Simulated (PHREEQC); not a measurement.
Part of a PHREEQC output (ion-association model, phreeqc.dat) (species under 1e-09 mol/kgw left out):

```
Initial solution 1.

-----------------------------Solution composition------------------------------

	Elements           Molality       Moles

	Cl                7.725e-03   7.725e-03
	Fe(3)             4.750e-04   4.750e-04

----------------------------Description of solution----------------------------

                                       pH  =   2.226      Charge balance
                                       pe  =   4.000
    Specific Conductance (µS/cm,  20°C)  = 2367
                        Density (g/cm³)  =   0.99837
                               Volume (L)  =   1.00194
                        Activity of water  =   1.000
                 Ionic strength (mol/kgw)  =   8.723e-03
                       Mass of water (kg)  =   1.000e+00
                 Total alkalinity (eq/kg)  =  -7.250e-03
                       Temperature (°C)  =  20.00
                  Electrical balance (eq)  =   2.797e-13
 Percent error, 100*(Cat-|An|)/(Cat+|An|)  =   0.00
                               Iterations  =  12
                                  Total H  = 1.110191e+02
                                  Total O  = 5.550638e+01

----------------------------Distribution of species----------------------------

                                               Log       Log       Log    mole V
   Species          Molality    Activity  Molality  Activity     Gamma  cm³/mol

   H+              6.466e-03   5.938e-03    -2.189    -2.226    -0.037      0.00
   H2O             5.551e+01   9.998e-01     1.744    -0.000     0.000     18.05
Cl            7.725e-03
   Cl-             7.689e-03   6.975e-03    -2.114    -2.156    -0.042     17.96
   FeCl+2          3.388e-05   2.323e-05    -4.470    -4.634    -0.164     (0)
   FeCl2+          9.345e-07   8.504e-07    -6.029    -6.070    -0.041     (0)
Fe(3)         4.750e-04
   Fe+3            2.792e-04   1.296e-04    -3.554    -3.887    -0.333     (0)
   FeOH+2          1.523e-04   1.044e-04    -3.817    -3.981    -0.164     (0)
   FeCl+2          3.388e-05   2.323e-05    -4.470    -4.634    -0.164     (0)
   Fe(OH)2+        5.271e-06   4.801e-06    -5.278    -5.319    -0.041     (0)
   Fe2(OH)2+4      1.694e-06   3.622e-07    -5.771    -6.441    -0.670     (0)
   FeCl2+          9.345e-07   8.504e-07    -6.029    -6.070    -0.041     (0)
   Fe3(OH)4+5      6.472e-09   5.809e-10    -8.189    -9.236    -1.047     (0)

------------------------------Saturation indices-------------------------------

  Phase               SI** log IAP   log K(293 K,   1 atm)

  Fe(OH)3(a)       -2.10      2.79    4.89  Fe(OH)3
  Goethite          3.61      2.79   -0.82  FeOOH
  H2(g)           -12.49    -15.58   -3.09  H2
  H2O(g)           -1.63     -0.00    1.63  H2O
  Hematite          9.21      5.58   -3.62  Fe2O3
  O2(g)           -60.01    -62.86   -2.85  O2

**For a gas, SI = log10(fugacity). Fugacity = pressure * phi / 1 atm.
  For ideal gases, phi = 1.
```

Q: What share of the Fe does its main species hold, and what mean charge does dissolved Fe carry?

A: Fe+3 holds 59 % of the Fe; over all its species the charge per Fe is 2.57.

Precipitation was switched off in this run. The solution is supersaturated, for example in Hematite (slow to form), Goethite (slow to form), so a real one may precipitate; this is no full list. Species that the database lacks are ignored. Rows of some solids may be left out of the saturation table. The pe isn't typed and stays at its default of 4, so the indices of metals, sulfur and redox gases mean little. The printed conductance leaves out ions that have no diffusion coefficient in the database.
